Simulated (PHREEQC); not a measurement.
H3PO4 is added in steps, without added water, to 1 kg of water holding 7.8 mmol/kgw H3BO3, 190 mmol/kgw TMAH and 0.18 mmol/kgw NaCl, at 25 °C. O2 is buffered at 0.21 atm. No CO2 enters from the air. Nothing may precipitate in this run.

Base run: PHREEQC, ion-association model, phreeqc.dat. Each further column changes one thing. The table gives H2BO3- (mol/kgw).

```json
[
 {"H3PO4 added (mol)": "0", "base": "0.00780", "database wateq4f.dat": "0.00780", "Davies equation for every ion": "0.00780", "metal-ligand complexes left out": "0.00780", "all activity coefficients set to 1": "0.00780"},
 {"H3PO4 added (mol)": "0.02025", "base": "0.00779", "database wateq4f.dat": "0.00779", "Davies equation for every ion": "0.00779", "metal-ligand complexes left out": "0.00779", "all activity coefficients set to 1": "0.00779"},
 {"H3PO4 added (mol)": "0.0405", "base": "0.00778", "database wateq4f.dat": "0.00778", "Davies equation for every ion": "0.00778", "metal-ligand complexes left out": "0.00778", "all activity coefficients set to 1": "0.00778"},
 {"H3PO4 added (mol)": "0.06075", "base": "0.00777", "database wateq4f.dat": "0.00777", "Davies equation for every ion": "0.00777", "metal-ligand complexes left out": "0.00777", "all activity coefficients set to 1": "0.00777"},
 {"H3PO4 added (mol)": "0.081", "base": "0.00767", "database wateq4f.dat": "0.00771", "Davies equation for every ion": "0.00771", "metal-ligand complexes left out": "0.00767", "all activity coefficients set to 1": "0.00775"},
 {"H3PO4 added (mol)": "0.1013", "base": "0.000256", "database wateq4f.dat": "0.000288", "Davies equation for every ion": "0.000277", "metal-ligand complexes left out": "0.000256", "all activity coefficients set to 1": "0.000461"},
 {"H3PO4 added (mol)": "0.1215", "base": "4.96e-5", "database wateq4f.dat": "(withheld)", "Davies equation for every ion": "5.33e-5", "metal-ligand complexes left out": "4.96e-5", "all activity coefficients set to 1": "9.17e-5"},
 {"H3PO4 added (mol)": "0.1485", "base": "1.52e-5", "database wateq4f.dat": "1.69e-5", "Davies equation for every ion": "1.61e-5", "metal-ligand complexes left out": "1.52e-5", "all activity coefficients set to 1": "2.78e-5"},
 {"H3PO4 added (mol)": "0.1688", "base": "5.76e-6", "database wateq4f.dat": "6.34e-6", "Davies equation for every ion": "6.04e-6", "metal-ligand complexes left out": "5.76e-6", "all activity coefficients set to 1": "1.04e-5"},
 {"H3PO4 added (mol)": "0.189", "base": "3.09e-7", "database wateq4f.dat": "(withheld)", "Davies equation for every ion": "3.18e-7", "metal-ligand complexes left out": "3.09e-7", "all activity coefficients set to 1": "(withheld)"},
 {"H3PO4 added (mol)": "0.2092", "base": "6.94e-9", "database wateq4f.dat": "(withheld)", "Davies equation for every ion": "6.96e-9", "metal-ligand complexes left out": "6.94e-9", "all activity coefficients set to 1": "6.75e-9"},
 {"H3PO4 added (mol)": "0.2295", "base": "3.41e-9", "database wateq4f.dat": "3.72e-9", "Davies equation for every ion": "3.42e-9", "metal-ligand complexes left out": "3.41e-9", "all activity coefficients set to 1": "3.30e-9"},
 {"H3PO4 added (mol)": "0.2497", "base": "2.26e-9", "database wateq4f.dat": "2.47e-9", "Davies equation for every ion": "2.28e-9", "metal-ligand complexes left out": "2.26e-9", "all activity coefficients set to 1": "2.19e-9"},
 {"H3PO4 added (mol)": "0.27", "base": "1.70e-9", "database wateq4f.dat": "(withheld)", "Davies equation for every ion": "1.71e-9", "metal-ligand complexes left out": "1.70e-9", "all activity coefficients set to 1": "1.64e-9"}
]
```

Question: What belongs in the gaps?

Answer: 
- 0.1215, database wateq4f.dat: 5.56e-5
- 0.189, database wateq4f.dat: 3.38e-7
- 0.189, all activity coefficients set to 1: 4.85e-7
- 0.2092, database wateq4f.dat: 7.57e-9
- 0.27, database wateq4f.dat: 1.86e-9

(CH3)4N+ isn't in the database: it is added as a free cation with an ion size of 4 Å. H3PO4, which wateq4f.dat lacks, is added to it with the constant of phreeqc.dat. phreeqc.dat and wateq4f.dat share most of their constants, so their agreement is no independent check.
